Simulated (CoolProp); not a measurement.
The fluid at 373.98 K and 0.578 MPa is throttled through a valve to 0.265 MPa with no heat exchange. The same conditions are run with several fluids, on thermodynamics alone (safety and materials aside).

Values from CoolProp's reference Helmholtz-energy equation of state of each fluid (R22: Kamei 1995; n-butane: Bücker 2006; oxygen: Schmidt 1985; propane: Lemmon 2009; R1234ze(E): Thol 2016).

Question: Rank R22, n-butane, oxygen, propane, R1234ze(E) by temperature change (K), highest first.

Answer: oxygen (-0.5), propane (-2.8), R1234ze(E) (-3.3), R22 (-3.6), n-butane (-4.1)

```
fluid       final density (kg/m³)
----------  ---------------------
R22                          7.58
n-butane                     5.21
oxygen                       2.73
propane                      3.87
R1234ze(E)                   10.1
```

Above 300 K oxygen's equation is extrapolated.
